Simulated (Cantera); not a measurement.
Input: 1 mol Al, 18 mol NH3, 0.65 mol CO, at 1.33 mbar.

These are equilibrium values from Cantera (NASA tables, ideal gas, pure condensed phases), not measurements of a reactor. Candidate condensed phases: Al, AlN, Al2O3, C, C6H6, C7H8, C8H18, H2O; 148 gas species. Kinetics and transport are ignored.

**Question.** At 1750 K, list the 4 most abundant gas species with their mole fractions, and the condensed phases.

**Answer.** H2 0.738, N2 0.235, CO 0.0178, H 0.00547. Condensed: AlN(s).
